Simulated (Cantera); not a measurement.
## Equilibrium for nitride etching: TiN + H2O + H2

Input: 1 mol TiN, 0.16 mol H2O, 0.48 mol H2.

Cantera equilibrium calculation (NASA polynomials, part measured and part estimated; ideal gas, pure solids and liquids). Candidate condensed phases: H2O, Ti, TiN, TiO, TiO2, Ti2O3, Ti3O5, Ti4O7; 27 gas species. Mutual solubility and eutectic melting of coexisting phases are not modelled. TiN, TiO: taken at fixed stoichiometry. Condensed phases not in the tables: Magnéli phases beyond Ti4O7, solid solutions among these carbides, nitrides and lower oxides. The numbers say what is thermodynamically allowed, not how fast it happens.

Problem. Map the stable condensed phases over T = 850, 925, 1000, 1075, 1150, 1225, 1300, 1375, 1450 °C and P in Pa = 1, 4.2, 18, 75, 320, 1300, 5600, 24000, 100000.

Solution. 
```
T in °C \ P in Pa
              1    4.2     18     75    320   1300   5600  24000 100000
   1450       A      A      B      B      B      B      B      B      C
   1375       A      B      B      B      B      B      B      B      C
   1300       B      B      B      B      B      B      B      C      C
   1225       B      B      B      B      B      B      C      C      C
   1150       B      B      B      B      B      B      C      C      C
   1075       B      B      B      B      B      C      C      C      C
   1000       B      B      B      B      C      C      C      C      D
    925       B      B      E      C      C      C      D      D      D
    850       B      C      C      C      D      D      D      D      D
```
A: TiN + TiO; B: TiN + Ti2O3; C: TiN + Ti3O5; D: TiN + Ti4O7; E: TiN + Ti2O3 + Ti3O5.
